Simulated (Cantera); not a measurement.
Source: NASA polynomial tables (part measured, part estimated), evaluated in Cantera. Values are per mole of reaction as written; species without (g) are pure solids or liquids, kept so even where they would boil at 1 bar.

Task: Between 300 and 1825 K, where is each reaction favourable under standard conditions?
- SrF₂ ⇌ Sr + 2 F(g)
- SrF₂ ⇌ F₂(g) + Sr

Result: 
- SrF₂ ⇌ Sr + 2 F(g): ΔG° is 1289 kJ at 300 K and 854 kJ at 1825 K; it stays positive (K < 1). ΔH° is 1321 kJ and ΔS° 255 J/K at 1825 K.
- SrF₂ ⇌ F₂(g) + Sr: ΔG° is 1165 kJ at 300 K and 921 kJ at 1825 K; it stays positive (K < 1). ΔH° is 1152 kJ and ΔS° 127 J/K at 1825 K.
